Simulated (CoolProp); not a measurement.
A simple Rankine cycle with 1-butene: condensing at 316.15 K, boiler at 2.23 MPa, turbine inlet 425.1 K, turbine efficiency 0.65, pump efficiency 0.6, no recuperator. Each further row changes one setting.

Computed with CoolProp (reference Helmholtz-energy equation of state, Lemmon 2005). It is a short technical equation, of lower accuracy than the large ones.

| case | thermal efficiency (%) | net work (kJ/kg) | heat in (kJ/kg) | turbine exit temperature (K) | volume ratio over the turbine |
|---|---|---|---|---|---|
| as stated | 8.8 | 44.6 | 504 | 381.3 | 4.84 |
| turbine inlet 445.1 K | 8.8 | 48.6 | … | … | 4.71 |
| condensing temperature 308.15 K | 9.9 | … | 523 | 376.3 | 6.01 |
| boiler pressure 1.56 MPa | 7.1 | … | 522 | … | … |
| turbine efficiency 0.55 | 7.3 | 36.9 | 504 | 385.3 | 4.90 |

Some entries are withheld; supply them.


- turbine inlet 445.1 K, heat in (kJ/kg): 552
- turbine inlet 445.1 K, turbine exit temperature (K): 403.4
- condensing temperature 308.15 K, net work (kJ/kg): 51.6
- boiler pressure 1.56 MPa, net work (kJ/kg): 37.1
- boiler pressure 1.56 MPa, turbine exit temperature (K): 394.5
- boiler pressure 1.56 MPa, volume ratio over the turbine: 3.22
